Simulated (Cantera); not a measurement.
Cantera with NASA thermochemical tables; ideal gases at 1 bar, condensed phases pure. Values are per mole of reaction as written; species without (g) are pure solids or liquids, kept so even where they would boil at 1 bar.

### Question
Between 300 and 798 K, where is each reaction favourable under standard conditions?
- 4 HgO + N₂(g) = 4 Hg + 2 NO₂(g)

### Answer
- 4 HgO + N₂(g) = 4 Hg + 2 NO₂(g): ΔG° is 338 kJ at 300 K and 192 kJ at 798 K; it stays positive (K < 1). ΔH° is 411 kJ and ΔS° 275 J/K at 798 K.
